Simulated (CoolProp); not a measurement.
The fluid at 279.95 K and 0.0376 MPa is throttled through a valve to 0.00421 MPa with no heat exchange. The same conditions are run with several fluids, on thermodynamics alone (safety and materials aside).

Computed with CoolProp (reference Helmholtz-energy equation of state of each fluid (R152A: Outcalt 1996; trans-2-butene: Lemmon 2005; hydrogen sulfide: Lemmon 2006; R404A: Lemmon 2003; R1123: Akasaka 2020)). Blends and air are pseudo-pure fits.

```csv
fluid,temperature change (K),final density (kg/m³)
R152A,-1.2,0.120
trans-2-butene,-1.3,0.102
hydrogen sulfide,-0.7,?
R404A,-0.7,?
R1123,?,0.149
```

Some entries are withheld; supply them.


- hydrogen sulfide, final density (kg/m³): 0.0618
- R404A, final density (kg/m³): 0.177
- R1123, temperature change (K): -0.5
